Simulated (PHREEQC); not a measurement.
Part of a PHREEQC output (ion-association model, wateq4f.dat) (species under 1e-09 mol/kgw left out):

```
Initial solution 1.

-----------------------------Solution composition------------------------------

	Elements           Molality       Moles

	Na                3.900e-01   3.900e-01
	P                 1.300e-01   1.300e-01

----------------------------Description of solution----------------------------

                                       pH  =  11.058      Charge balance
                                       pe  =   4.000
                        Activity of water  =   0.990
                 Ionic strength (mol/kgw)  =   6.483e-01
                       Mass of water (kg)  =   1.000e+00
                 Total alkalinity (eq/kg)  =   2.600e-01
                       Temperature (°C)  =  85.00
                  Electrical balance (eq)  =   8.349e-14
 Percent error, 100*(Cat-|An|)/(Cat+|An|)  =   0.00
                               Iterations  =  11
                                  Total H  = 1.111309e+02
                                  Total O  = 5.608544e+01

----------------------------Distribution of species----------------------------

                                               Log       Log       Log    mole V
   Species          Molality    Activity  Molality  Activity     Gamma  cm³/mol

   OH-             5.922e-02   3.424e-02    -1.228    -1.465    -0.238     (0)
   H2O             5.551e+01   9.903e-01     1.744    -0.004     0.000     18.60
Na            3.900e-01
   Na+             3.834e-01   2.569e-01    -0.416    -0.590    -0.174     (0)
   NaHPO4-         6.634e-03   4.302e-03    -2.178    -2.366    -0.188     (0)
P             1.300e-01
   PO4-3           7.078e-02   1.200e-03    -1.150    -2.921    -1.771     (0)
   HPO4-2          5.259e-02   8.588e-03    -1.279    -2.066    -0.787     (0)
   NaHPO4-         6.634e-03   4.302e-03    -2.178    -2.366    -0.188     (0)
   H2PO4-          1.411e-06   9.152e-07    -5.850    -6.038    -0.188     (0)

------------------------------Saturation indices-------------------------------

  Phase               SI** log IAP   log K(358 K,   1 atm)

  H2(g)           -30.12    -33.48   -3.37  H2
  H2O(g)           -0.22     -0.00    0.22  H2O
  O2(g)            -6.20     -9.31   -3.11  O2

**For a gas, SI = log10(fugacity). Fugacity = pressure * phi / 1 atm.
  For ideal gases, phi = 1.
```

Q: What share of the Na does its main species hold, and what mean charge does dissolved Na carry?

A: Na+ holds 98 % of the Na; over all its species the charge per Na is 0.97.

This is a speciation only: nothing precipitates in the calculation. Complexes and solids missing from the database can't appear. H3PO4, which wateq4f.dat lacks, is added to it with the constant of phreeqc.dat. Away from 25 °C the constants follow the database's enthalpies or fits; those with neither stay at their 25 °C values. Rows of some solids may be left out of the saturation table. The pe isn't typed and stays at its default of 4, so the indices of metals, sulfur and redox gases mean little. Solids whose constants lack an enthalpy keep their 25 °C log K in the table.
